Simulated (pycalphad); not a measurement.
CALPHAD calculation (pycalphad, COST 507 light-alloy database (1999)), 1 atm. No gas phase is included, though pure Mg would boil below 1650 K. These are 1990s assessments: newer ones move some temperatures and phases. Kinetics are ignored, which matters at the lower temperatures.

How does the equilibrium phase assembly of Mg-0.8986Si-4.321Cu (wt.%) change on cooling from 1650 K to 350 K?


| T (K) | phases above | phases below |
|---|---|---|
| 903.4 | liquid | hcp + liquid |
| 886.8 | hcp + liquid | hcp + liquid + MG2SI |
| 751.5 | hcp + liquid + MG2SI | CUMG2 + hcp + MG2SI |
Changes were sought between steps of 50 K, so a narrower field can be missed.

Database names, with the compositions (at.%) that they take in these runs: MG2SI: Mg 67 Si 33; CUMG2: Mg 67 Cu 33.
